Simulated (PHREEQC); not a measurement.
3.3 g of hydrous ferric oxide (600 m²/g; 0.2 weak and 0.005 strong sites per Fe, Dzombak-Morel constants, diffuse double layer) in 1 kg of water with 0.001 mol/kgw of an inert sodium salt and 1.3e-05 mol CaCl2, 0.00013 mol CdCl2 and 0.0096 mol Ag2SO4, at 25 °C; the pH is set by adding NaOH or the inert anion's acid. Oxygen alone is held at its pressure in air (log pO2 = -0.68). CO2 from the air is kept out. No solid was allowed to form.

The numbers come from PHREEQC with the ion-association model, wateq4f.dat.

Q: Predict Cd sorbed (%) at pH = 3.75, 4.12, 5.62, 8.62.

A: 
| pH | Cd sorbed (%) |
|---|---|
| 3.75 | 0.0 |
| 4.12 | 0.2 |
| 5.62 | 8.8 |
| 8.62 | 98.4 |

Along this series the solution becomes supersaturated in solids that the run did not let form, among them Cerargyrite, Ag2O. The oxide is taken as insoluble; below pH 4 it would dissolve.
